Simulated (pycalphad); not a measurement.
All values are pycalphad results on the COST 507 light-alloy database (1999) (1 atm), not direct measurements. The database dates from 1999; later assessments differ in places, in temperatures and in the compounds included. Not assessed as a whole: an extrapolation from subsystems, which can miss ternary compounds. Amounts are mole fractions of atoms. Diffusion is slow at the low end, where real alloys seldom reach equilibrium.

### Question
Give the equilibrium state of Ti-8.33Mn-12.43Si (at.%) at 1000 K.

### Answer
bcc, fraction 0.523, with 15.9 Mn, 0.96 Si at.%; SITI3, fraction 0.477, with no Mn, 25.0 Si at.%.

### Question
Give the equilibrium state of Ti-8.33Mn-12.43Si (at.%) at 600 K.

### Answer
```
T = 600.00 K, P = 101325 Pa, N = 1 mol of atoms
G = -46472 J/mol, H = -17682 J/mol, S = 47.98 J/(mol K)  (SER reference)
chemical potentials (J/mol): Ti -21573, Mn -36507, Si -211879
phase             fraction      x(Ti)      x(Mn)      x(Si)
SITI3               0.4933     0.7500       none     0.2500
HCP_A3              0.3404     0.9966   0.000497     0.0029
ALPHA_TIMN          0.1663     0.5000     0.5000       none
```

Database names, with the compositions (at.%) that they take in these runs: SITI3: Ti 75 Si 25; ALPHA_TIMN: Ti 50 Mn 50. HCP_A3 is hcp. An entry "none" or "no" means that the model of the phase leaves that element out.
